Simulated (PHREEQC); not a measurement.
Part of a PHREEQC output (ion-association model, wateq4f.dat) (species under 1e-09 mol/kgw left out):

```
Initial solution 1.

-----------------------------Solution composition------------------------------

	Elements           Molality       Moles

	C(4)              2.640e-04   2.640e-04  Equilibrium with CO2(g)
	Cl                1.620e-02   1.620e-02
	Ni                1.900e-03   1.900e-03
	S(-2)             3.900e-02   3.900e-02

----------------------------Description of solution----------------------------

                                       pH  =   1.956      Charge balance
                                       pe  =   4.000
                        Activity of water  =   0.999
                 Ionic strength (mol/kgw)  =   1.801e-02
                       Mass of water (kg)  =   1.000e+00
                 Total alkalinity (eq/kg)  =  -1.240e-02
                       Total CO2 (mol/kg)  =   2.640e-04
                       Temperature (°C)  =  35.00
                  Electrical balance (eq)  =   2.716e-11
 Percent error, 100*(Cat-|An|)/(Cat+|An|)  =   0.00
                               Iterations  =   9
                                  Total H  = 1.111028e+02
                                  Total O  = 5.550674e+01

----------------------------Distribution of species----------------------------

                                               Log       Log       Log    mole V
   Species          Molality    Activity  Molality  Activity     Gamma  cm³/mol

   H+              1.240e-02   1.106e-02    -1.907    -1.956    -0.050      0.00
   H2O             5.551e+01   9.988e-01     1.744    -0.001     0.000     18.12
C(4)          2.640e-04
   CO2             2.640e-04   2.651e-04    -3.578    -3.577     0.002     (0)
   HCO3-           1.334e-08   1.172e-08    -7.875    -7.931    -0.056     (0)
   NiHCO3+         2.002e-09   1.749e-09    -8.699    -8.757    -0.059     (0)
Cl            1.620e-02
   Cl-             1.615e-02   1.407e-02    -1.792    -1.852    -0.060     (0)
   NiCl+           4.370e-05   3.818e-05    -4.359    -4.418    -0.059     (0)
   NiCl2           1.942e-06   1.950e-06    -5.712    -5.710     0.002     (0)
Ni            1.900e-03
   Ni+2            1.854e-03   1.081e-03    -2.732    -2.966    -0.234     (0)
   NiCl+           4.370e-05   3.818e-05    -4.359    -4.418    -0.059     (0)
   NiCl2           1.942e-06   1.950e-06    -5.712    -5.710     0.002     (0)
   NiHCO3+         2.002e-09   1.749e-09    -8.699    -8.757    -0.059     (0)
S(-2)         3.900e-02
   H2S             3.900e-02   3.916e-02    -1.409    -1.407     0.002     (0)
   HS-             6.112e-07   5.319e-07    -6.214    -6.274    -0.060     (0)

------------------------------Saturation indices-------------------------------

  Phase               SI** log IAP   log K(308 K,   1 atm)

  Bunsenite       -10.94      0.95   11.88  NiO
  CO2(g)           -2.00     -3.58   -1.58  CO2
  H2(g)           -11.91    -15.10   -3.19  H2
  H2O(g)           -1.26     -0.00    1.26  H2O
  H2S(g)           -0.30     -1.41   -1.11  H2S
  Millerite         0.70     -7.28   -7.98  NiS
  Ni(OH)2         -10.58      0.95   11.52  Ni(OH)2
  O2(g)           -56.09    -59.05   -2.96  O2
  Sulfur            5.89     -8.95  -14.84  S

**For a gas, SI = log10(fugacity). Fugacity = pressure * phi / 1 atm.
  For ideal gases, phi = 1.
```

**Question.** What share of the Ni does its main species hold, and what mean charge does dissolved Ni carry?

**Answer.** Ni+2 holds 98 % of the Ni; over all its species the charge per Ni is 1.97.

Precipitation was switched off in this run. Saturation is exceeded, for instance for Millerite; the values hold only as long as no solid forms. Complexes and solids missing from the database can't appear. The polysulfide entries of wateq4f.dat were taken out for this run. Rows of some solids may be left out of the saturation table. The pe isn't typed and stays at its default of 4, so the indices of metals, sulfur and redox gases mean little. Solids whose constants lack an enthalpy keep their 25 °C log K in the table.
